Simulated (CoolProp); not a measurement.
A single-stage vapour-compression cycle with the fluid: evaporating at 290.15 K (dew point), condensing at 351.15 K (bubble point), superheat 8 K, subcooling 8 K, compressor efficiency 0.75, no pressure losses. The same conditions are run with several fluids, on thermodynamics alone (safety and materials aside).

Model: reference Helmholtz-energy equation of state of each fluid (R114: Platzer 1990; CF3OCH3 (HFE-143m): Akasaka 2012; hydrogen sulfide: Lemmon 2006; R142b: Lemmon 2006; R1233zd(E): Akasaka 2022; R1234ze(Z): Akasaka 2019), in CoolProp. The equations of Platzer and Polt are older, rougher fits.

**Question.** Rank R114, CF3OCH3 (HFE-143m), hydrogen sulfide, R142b, R1233zd(E), R1234ze(Z) by cooling COP, highest first.

**Answer.** R1233zd(E) (2.88), R1234ze(Z) (2.86), R142b (2.79), R114 (2.67), CF3OCH3 (HFE-143m) (2.49), hydrogen sulfide (2.47)

```json
[
 {"fluid": "R114", "pressure ratio": "5.41", "discharge temperature (K)": "352.8", "refrigerating effect (kJ/kg)": "82.3", "volumetric capacity (kJ/m³)": "983"},
 {"fluid": "CF3OCH3 (HFE-143m)", "pressure ratio": "4.71", "discharge temperature (K)": "366.8", "refrigerating effect (kJ/kg)": "110", "volumetric capacity (kJ/m³)": "2280"},
 {"fluid": "hydrogen sulfide", "pressure ratio": "3.71", "discharge temperature (K)": "441.3", "refrigerating effect (kJ/kg)": "314", "volumetric capacity (kJ/m³)": "8310"},
 {"fluid": "R142b", "pressure ratio": "5.04", "discharge temperature (K)": "370.2", "refrigerating effect (kJ/kg)": "142", "volumetric capacity (kJ/m³)": "1620"},
 {"fluid": "R1233zd(E)", "pressure ratio": "6.46", "discharge temperature (K)": "364.4", "refrigerating effect (kJ/kg)": "136", "volumetric capacity (kJ/m³)": "721"},
 {"fluid": "R1234ze(Z)", "pressure ratio": "6.14", "discharge temperature (K)": "368.9", "refrigerating effect (kJ/kg)": "147", "volumetric capacity (kJ/m³)": "954"}
]
```
